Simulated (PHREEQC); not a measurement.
PHREEQC input (ion-association model, wateq4f.dat):

```
SOLUTION 1
  temp 25
  units mmol/kgw
  pH 7 charge
  F 38.7
  Cs 0.7
END
```

Output (species under 1e-08 mol/kgw left out):

```
Initial solution 1.

-----------------------------Solution composition------------------------------

	Elements           Molality       Moles

	Cs                7.000e-04   7.000e-04
	F                 3.870e-02   3.870e-02

----------------------------Description of solution----------------------------

                                       pH  =   2.366      Charge balance
                                       pe  =   4.000
                        Activity of water  =   0.999
                 Ionic strength (mol/kgw)  =   5.322e-03
                       Mass of water (kg)  =   1.000e+00
                 Total alkalinity (eq/kg)  =  -3.800e-02
                       Temperature (°C)  =  25.00
                  Electrical balance (eq)  =  -4.083e-14
 Percent error, 100*(Cat-|An|)/(Cat+|An|)  =  -0.00
                               Iterations  =   8
                                  Total H  = 1.110504e+02
                                  Total O  = 5.550622e+01

----------------------------Distribution of species----------------------------

                                               Log       Log       Log    mole V
   Species          Molality    Activity  Molality  Activity     Gamma  cm³/mol

   H+              4.622e-03   4.307e-03    -2.335    -2.366    -0.031      0.00
   H2O             5.551e+01   9.993e-01     1.744    -0.000     0.000     18.07
Cs            7.000e-04
   Cs+             7.000e-04   6.475e-04    -3.155    -3.189    -0.034     (0)
F             3.870e-02
   HF              2.859e-02   2.862e-02    -1.544    -1.543     0.001     (0)
   F-              4.795e-03   4.431e-03    -2.319    -2.354    -0.034     (0)
   H2F2            2.132e-03   2.135e-03    -2.671    -2.671     0.001     (0)
   HF2-            5.266e-04   4.866e-04    -3.279    -3.313    -0.034     (0)

------------------------------Saturation indices-------------------------------

  Phase               SI** log IAP   log K(298 K,   1 atm)

  H2(g)           -12.73    -15.88   -3.15  H2
  H2O(g)           -1.51     -0.00    1.51  H2O
  O2(g)           -57.73    -60.62   -2.89  O2

**For a gas, SI = log10(fugacity). Fugacity = pressure * phi / 1 atm.
  For ideal gases, phi = 1.
```

No solid was allowed to form. Complexes and solids missing from the database can't appear. wateq4f.dat counts part of the HF as a dimer, H2F2, which phreeqc.dat doesn't know; its constant is uncertain. Rows of some solids may be left out of the saturation table. The pe isn't typed and stays at its default of 4, so the indices of metals, sulfur and redox gases mean little.
